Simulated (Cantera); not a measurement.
Charge: 1 mol Pb, 0.72 mol CO, 0.3 mol NH3, equilibrated at 750 °C and 10.0 Pa.

Cantera equilibrium calculation (NASA polynomials, part measured and part estimated; ideal gas, pure solids and liquids). Candidate condensed phases: C, C6H6, C7H8, C8H18, H2O, Pb, PbO, PbO2, Pb3O4; 139 gas species. Kinetics and transport are ignored.

Base state: CO 0.400, Pb 0.267, H2 0.250, N2 0.0832 (mole fractions); condensed: Pb(l).

What changes in the equilibrium state with this change: temperature from 750 °C to 577 °C?


```csv
species,before,after
CO,0.400,0.543
H2,0.250,0.340
N2,0.0832,0.113
Pb,0.267,0.00318
CO2,5.69e-6,0.000635
H2O,2.72e-6,0.000130
"Pb(l), mol",0.518,0.996
"C(graphite), mol",0,0.00100
```
